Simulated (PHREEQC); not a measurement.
PHREEQC input (ion-association model, phreeqc.dat):

```
SOLUTION 1
  temp 20
  units mol/kgw
  pH 7 charge
  Cl 0.26
  Mg 0.188
  S(6) 0.0609
  Na 0.0058
END
```

Output (species under 1e-12 mol/kgw left out):

```
Initial solution 1.

-----------------------------Solution composition------------------------------

	Elements           Molality       Moles

	Cl                2.600e-01   2.600e-01
	Mg                1.880e-01   1.880e-01
	Na                5.800e-03   5.800e-03
	S(6)              6.090e-02   6.090e-02

----------------------------Description of solution----------------------------

                                       pH  =   6.546      Charge balance
                                       pe  =   4.000
    Specific Conductance (µS/cm,  20°C)  = 21684
                        Density (g/cm³)  =   1.01558
                               Volume (L)  =   1.00413
                        Activity of water  =   0.992
                 Ionic strength (mol/kgw)  =   4.763e-01
                       Mass of water (kg)  =   1.000e+00
                 Total alkalinity (eq/kg)  =  -1.261e-16
                       Temperature (°C)  =  20.00
                  Electrical balance (eq)  =   1.186e-12
 Percent error, 100*(Cat-|An|)/(Cat+|An|)  =   0.00
                               Iterations  =   8
                                  Total H  = 1.110124e+02
                                  Total O  = 5.574982e+01

----------------------------Distribution of species----------------------------

                                               Log       Log       Log    mole V
   Species          Molality    Activity  Molality  Activity     Gamma  cm³/mol

   H+              3.704e-07   2.843e-07    -6.431    -6.546    -0.115      0.00
   OH-             3.741e-08   2.389e-08    -7.427    -7.622    -0.195     -3.22
   H2O             5.551e+01   9.919e-01     1.744    -0.004     0.000     18.05
Cl            2.600e-01
   Cl-             2.600e-01   1.704e-01    -0.585    -0.769    -0.184     18.49
Mg            1.880e-01
   Mg+2            1.495e-01   4.442e-02    -0.825    -1.352    -0.527    -20.44
   MgSO4           3.853e-02   4.300e-02    -1.414    -1.367     0.048      5.63
   MgOH+           4.923e-07   3.556e-07    -6.308    -6.449    -0.141     (0)
Na            5.800e-03
   Na+             5.666e-03   4.081e-03    -2.247    -2.389    -0.142     -0.90
   NaSO4-          1.339e-04   9.323e-05    -3.873    -4.030    -0.157     19.94
S(6)          6.090e-02
   MgSO4           3.853e-02   4.300e-02    -1.414    -1.367     0.048      5.63
   SO4-2           2.223e-02   4.707e-03    -1.653    -2.327    -0.674     16.17
   NaSO4-          1.339e-04   9.323e-05    -3.873    -4.030    -0.157     19.94
   HSO4-           1.593e-07   1.169e-07    -6.798    -6.932    -0.134     40.47

------------------------------Saturation indices-------------------------------

  Phase               SI** log IAP   log K(293 K,   1 atm)

  H2(g)           -21.13    -24.22   -3.09  H2
  H2O(g)           -1.64     -0.00    1.63  H2O
  Halite           -4.72     -3.16    1.57  NaCl
  O2(g)           -42.73    -45.59   -2.85  O2

**For a gas, SI = log10(fugacity). Fugacity = pressure * phi / 1 atm.
  For ideal gases, phi = 1.
```

This is a speciation only: nothing precipitates in the calculation. Rows of some solids may be left out of the saturation table. The pe isn't typed and stays at its default of 4, so the indices of metals, sulfur and redox gases mean little.
